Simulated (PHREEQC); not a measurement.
Dissolve 160 mmol/kgw HF, 2 mmol/kgw NaF and 130 mmol/kgw H3PO4 at 25 °C. It is in equilibrium with CO2 at log p = -3.5 (atm). Otherwise closed; pH follows from the charge balance.

Computed with PHREEQC (ion-association model, phreeqc.dat).

```json
[
 {"quantity": "pH", "before": "1.54", "after": "1.80"},
 {"quantity": "ionic strength (mol/kgw)", "before": "0.0352", "after": "0.0198"},
 {"quantity": "HF (mol/kgw)", "before": "0.153", "after": "0.147"},
 {"quantity": "H3PO4 (mol/kgw)", "before": "0.102", "after": "0.0174"},
 {"quantity": "H2PO4- (mol/kgw)", "before": "0.0284", "after": "0.00858"},
 {"quantity": "F- (mol/kgw)", "before": "0.00427", "after": "0.00716"}
]
```

Name the change that produced these shifts.
(A) H3PO4 from 0.13 to 0.026 mol/kgw
(B) NaF from 0.002 to 0.003 mol/kgw
(C) diluted 100-fold with water
(D) temperature from 25 to 30 °C
(E) 0.0078 mol/kgw TMAH added

A, H3PO4 from 0.13 to 0.026 mol/kgw

No solid was allowed to form.
